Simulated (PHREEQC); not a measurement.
Part of a PHREEQC output (ion-association model, phreeqc.dat) (species under 1e-09 mol/kgw left out):

```
Initial solution 1.

-----------------------------Solution composition------------------------------

	Elements           Molality       Moles

	K                 3.497e-02   3.497e-02
	P                 9.700e-04   9.700e-04
	Si                3.400e-07   3.400e-07

----------------------------Description of solution----------------------------

                                       pH  =  11.330      Charge balance
                                       pe  =   4.000
    Specific Conductance (µS/cm,  65°C)  = 16494
                        Density (g/cm³)  =   0.98231
                               Volume (L)  =   1.02006
                        Activity of water  =   0.999
                 Ionic strength (mol/kgw)  =   3.656e-02
                       Mass of water (kg)  =   1.000e+00
                 Total alkalinity (eq/kg)  =   3.400e-02
                       Temperature (°C)  =  65.00
                  Electrical balance (eq)  =   7.611e-17
 Percent error, 100*(Cat-|An|)/(Cat+|An|)  =   0.00
                               Iterations  =  11
                                  Total H  = 1.110458e+02
                                  Total O  = 5.554280e+01

----------------------------Distribution of species----------------------------

                                               Log       Log       Log    mole V
   Species          Molality    Activity  Molality  Activity     Gamma  cm³/mol

   OH-             3.270e-02   2.681e-02    -1.485    -1.572    -0.086     -3.82
   H2O             5.551e+01   9.988e-01     1.744    -0.001     0.000     18.37
K             3.497e-02
   K+              3.495e-02   2.870e-02    -1.457    -1.542    -0.086      9.97
   KHPO4-          1.991e-05   1.662e-05    -4.701    -4.779    -0.078     36.24
P             9.700e-04
   HPO4-2          6.201e-04   2.971e-04    -3.208    -3.527    -0.320      5.12
   PO4-3           3.299e-04   5.788e-05    -3.482    -4.237    -0.756    -26.34
   KHPO4-          1.991e-05   1.662e-05    -4.701    -4.779    -0.078     36.24
   H2PO4-          2.202e-08   1.838e-08    -7.657    -7.736    -0.078     32.26
Si            3.400e-07
   H3SiO4-         2.830e-07   2.332e-07    -6.548    -6.632    -0.084     28.06
   H2SiO4-2        5.458e-08   2.652e-08    -7.263    -7.577    -0.314     (0)
   H4SiO4          2.466e-09   2.487e-09    -8.608    -8.604     0.004     49.88

------------------------------Saturation indices-------------------------------

  Phase               SI** log IAP   log K(338 K,   1 atm)

  Chalcedony       -5.46     -8.60   -3.14  SiO2
  H2(g)           -30.82    -33.96   -3.14  H2
  H2O(g)           -0.61     -0.00    0.61  H2O
  O2(g)           -10.00    -13.08   -3.08  O2
  Quartz           -5.14     -8.60   -3.46  SiO2
  SiO2(a)          -6.18     -8.60   -2.42  SiO2

**For a gas, SI = log10(fugacity). Fugacity = pressure * phi / 1 atm.
  For ideal gases, phi = 1.
```

What share of the Si does its main species hold, and what mean charge does dissolved Si carry?

H3SiO4- holds 83 % of the Si; over all its species the charge per Si is -1.15.

Precipitation was switched off in this run. Constants without temperature data keep their 25 °C values here. Rows of some solids may be left out of the saturation table. The pe isn't typed and stays at its default of 4, so the indices of metals, sulfur and redox gases mean little. Solids whose constants lack an enthalpy keep their 25 °C log K in the table.
